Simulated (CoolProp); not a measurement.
A single-stage vapour-compression cycle with the fluid: evaporating at 326.15 K (dew point), condensing at 370.15 K (bubble point), superheat 10 K, subcooling 0 K, compressor efficiency 0.85, no pressure losses. The same conditions are run with several fluids, on thermodynamics alone (safety and materials aside).

Values from CoolProp's reference Helmholtz-energy equation of state of each fluid (R142b: Lemmon 2006; chlorine: Thol 2021; R1234ze(Z): Akasaka 2019; hexamethyldisiloxane (MM): Thol 2016; methanol: de Reuck 1993; isopentane: Lemmon 2006).

### Question
Rank R142b, chlorine, R1234ze(Z), hexamethyldisiloxane (MM), methanol, isopentane by cooling COP, highest first.

### Answer
methanol (5.52), isopentane (4.92), R1234ze(Z) (4.86), chlorine (4.80), hexamethyldisiloxane (MM) (4.76), R142b (4.63)

```
fluid                      pressure ratio  discharge temperature (K)  refrigerating effect (kJ/kg)  volumetric capacity (kJ/m³)
-------------------------  --------------  -------------------------  ----------------------------  ---------------------------
R142b                                2.66                      382.3                           125                         3860
chlorine                             2.38                      426.7                           181                         8350
R1234ze(Z)                           2.97                      380.4                           133                         2620
hexamethyldisiloxane (MM)            4.60                      370.1                           142                          167
methanol                             5.08                      450.5                          1020                          763
isopentane                           3.02                      370.2                           228                         1420
```

The compression ends wet for: hexamethyldisiloxane (MM); isopentane.
